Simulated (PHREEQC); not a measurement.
Part of a PHREEQC output (ion-association model, phreeqc.dat) (species under 1e-09 mol/kgw left out):

```
Initial solution 1.

-----------------------------Solution composition------------------------------

	Elements           Molality       Moles

	K                 3.456e-01   3.456e-01
	N(-3)             6.000e-03   6.000e-03
	P                 1.100e-01   1.100e-01
	Si                7.800e-03   7.800e-03

----------------------------Description of solution----------------------------

                                       pH  =  12.112      Charge balance
                                       pe  =   4.000
    Specific Conductance (µS/cm,  25°C)  = 27137
                        Density (g/cm³)  =   1.01998
                               Volume (L)  =   1.00510
                        Activity of water  =   0.992
                 Ionic strength (mol/kgw)  =   6.440e-01
                       Mass of water (kg)  =   1.000e+00
                 Total alkalinity (eq/kg)  =   2.416e-01
                       Temperature (°C)  =  25.00
                  Electrical balance (eq)  =  -7.554e-10
 Percent error, 100*(Cat-|An|)/(Cat+|An|)  =  -0.00
                               Iterations  =  10
                                  Total H  = 1.110884e+02
                                  Total O  = 5.599861e+01

----------------------------Distribution of species----------------------------

                                               Log       Log       Log    mole V
   Species          Molality    Activity  Molality  Activity     Gamma  cm³/mol

   OH-             2.119e-02   1.298e-02    -1.674    -1.887    -0.213     -2.68
   H2O             5.551e+01   9.917e-01     1.744    -0.004     0.000     18.07
K             3.456e-01
   K+              3.440e-01   2.154e-01    -0.463    -0.667    -0.203      9.65
   KHPO4-          1.627e-03   1.103e-03    -2.789    -2.957    -0.169     39.57
N(-3)         6.000e-03
   NH3             5.983e-03   6.940e-03    -2.223    -2.159     0.064     24.42
   NH4+            1.662e-05   9.418e-06    -4.779    -5.026    -0.247     18.43
P             1.100e-01
   PO4-3           9.502e-02   1.530e-03    -1.022    -2.815    -1.793    -17.33
   HPO4-2          1.335e-02   2.625e-03    -1.875    -2.581    -0.706      9.62
   KHPO4-          1.627e-03   1.103e-03    -2.789    -2.957    -0.169     39.57
   H2PO4-          4.825e-08   3.270e-08    -7.317    -7.485    -0.169     34.67
Si            7.800e-03
   H3SiO4-         6.160e-03   3.894e-03    -2.210    -2.410    -0.199     28.70
   H2SiO4-2        1.622e-03   3.425e-04    -2.790    -3.465    -0.676     (0)
   H4SiO4          1.761e-05   2.042e-05    -4.754    -4.690     0.064     52.08

------------------------------Saturation indices-------------------------------

  Phase               SI** log IAP   log K(298 K,   1 atm)

  Chalcedony       -1.13     -4.68   -3.55  SiO2
  H2(g)           -32.27    -35.37   -3.10  H2
  H2O(g)           -1.51     -0.00    1.50  H2O
  NH3(g)           -3.95     -2.16    1.80  NH3
  O2(g)           -18.75    -21.64   -2.89  O2
  Quartz           -0.70     -4.68   -3.98  SiO2
  SiO2(a)          -1.97     -4.68   -2.71  SiO2

**For a gas, SI = log10(fugacity). Fugacity = pressure * phi / 1 atm.
  For ideal gases, phi = 1.
```

Task: What share of the Si does its main species hold, and what mean charge does dissolved Si carry?

Result: H3SiO4- holds 79 % of the Si; over all its species the charge per Si is -1.21.

Precipitation was switched off in this run. Rows of some solids may be left out of the saturation table. The pe isn't typed and stays at its default of 4, so the indices of metals, sulfur and redox gases mean little.
